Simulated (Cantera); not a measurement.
Cantera run, input and output.

```python
import numpy as np
import cantera as ct

gas = ct.Solution("gri30.yaml")
gas.TPX = 1825, 17000, {'CH4': 1, 'CO2': 0.38}
reactor = ct.IdealGasConstPressureReactor(gas, energy="off", clone=False)
net = ct.ReactorNet([reactor])
net.rtol, net.atol = 1e-08, 1e-18
show = ['CH4', 'CO2', 'H2O2', 'HCO', 'CH2CO', 'C2H4', 'OH']
times = np.geomspace(2e-05, 100, 10)

steps = ct.SolutionArray(gas, extra=["t"])
rows = []
print(f"{'t/s':>10s}{'T/K':>9s}{'P/Pa':>11s}" + "".join(f"{s:>11s}" for s in show))
for t in times:
    while net.time < t:
        t_next = net.step()
        steps.append(gas.state, t=t_next)
    rows.append([np.interp(t, steps.t, y) for y in (steps.T, steps.P, *steps(*show).X.T)])
    print(f"{t:10.3e}{rows[-1][0]:9.1f}{rows[-1][1]:11.4g}" + "".join(f"{x:11.3e}" for x in rows[-1][2:]))
rate = np.gradient(steps.T, steps.t)
print("integrator steps:", len(steps.t))
if steps.T.max() > steps.T[0] + 200:
    print(f"time of steepest temperature rise: {steps.t[rate.argmax()]:.4e} s")
gas.TPX = 1825, 17000, {'CH4': 1, 'CO2': 0.38}
gas.equilibrate("TP")
print(f"equilibrium (TP): T = {gas.T:.1f} K  " + "  ".join(f"{s} {gas[s].X[0]:.3e}" for s in show))
```

Output:

```
       t/s      T/K       P/Pa        CH4        CO2       H2O2        HCO      CH2CO       C2H4         OH
 2.000e-05   1825.0    1.7e+04  7.236e-01  2.753e-01  1.091e-15  2.452e-11  6.510e-13  2.299e-06  2.552e-08
 1.110e-04   1825.0    1.7e+04  7.181e-01  2.747e-01  1.239e-15  1.143e-08  1.756e-10  4.314e-04  6.020e-08
 6.162e-04   1825.0    1.7e+04  6.109e-01  2.610e-01  1.353e-14  6.763e-07  2.594e-07  2.464e-02  8.046e-07
 3.420e-03   1825.0    1.7e+04  2.420e-01  1.734e-01  1.607e-13  2.658e-07  2.331e-05  9.197e-03  3.387e-06
 1.898e-02   1825.0    1.7e+04  5.067e-02  4.575e-02  1.379e-12  5.347e-08  7.863e-05  7.578e-04  1.068e-05
 1.054e-01   1825.0    1.7e+04  1.480e-02  8.905e-03  1.069e-12  2.554e-08  5.304e-05  3.332e-04  9.500e-06
 5.848e-01   1825.0    1.7e+04  6.620e-03  2.096e-03  3.809e-14  2.122e-08  7.817e-06  2.468e-04  1.791e-06
 3.246e+00   1825.0    1.7e+04  1.361e-03  3.836e-06  1.170e-19  2.170e-08  1.100e-07  2.266e-04  3.137e-09
 1.802e+01   1825.0    1.7e+04  1.301e-03  2.815e-08  6.559e-24  2.171e-08  9.395e-08  2.267e-04  2.346e-11
 1.000e+02   1825.0    1.7e+04  1.301e-03  2.815e-08  6.559e-24  2.171e-08  9.395e-08  2.267e-04  2.346e-11
integrator steps: 1892
equilibrium (TP): T = 1825.0 K  CH4 1.301e-03  CO2 2.819e-08  H2O2 6.578e-24  HCO 2.171e-08  CH2CO 9.396e-08  C2H4 2.267e-04  OH 2.350e-11
```

Cantera simulation using GRI-Mech 3.0 (53 species, 325 reactions); the numbers are that mechanism's predictions, not measurements. GRI-Mech 3.0 stops at C3 and has no aromatics, soot or wall deposition, so with more carbon than oxygen in the feed, carbon stays in small species such as C2H2 where larger ones or solid carbon would form.
